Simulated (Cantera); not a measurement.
Feed: 1 mol SiC, 0.25 mol C, 5.5 mol N₂.

Method: chemical equilibrium by Gibbs-energy minimisation in Cantera with the NASA 1993 tables (ideal gas, pure condensed phases). Candidate condensed phases: C, Si, SiC, Si₃N₄; 20 gas species. N₂ is the only nitrogen source here; it is nearly inert below about 1500 K, so the nitride shown seldom forms there in practice. Kinetics and transport are ignored.

Problem. What condenses at these points (T in K, P in Pa): (2223, 100); (1773, 1000000); (2298, 100); (1548, 100000); (1848, 1000000); (1998, 1000000)?

Solution. 
```tsv
T (K)	P in Pa	condensed phases	Si condensed (%)
2223	100	C + SiC	61.5
1773	1000000	C + Si₃N₄	100.0
2298	100	C	0.0
1548	100000	C + Si₃N₄	100.0
1848	1000000	C + Si₃N₄	100.0
1998	1000000	C + SiC	100.0
```
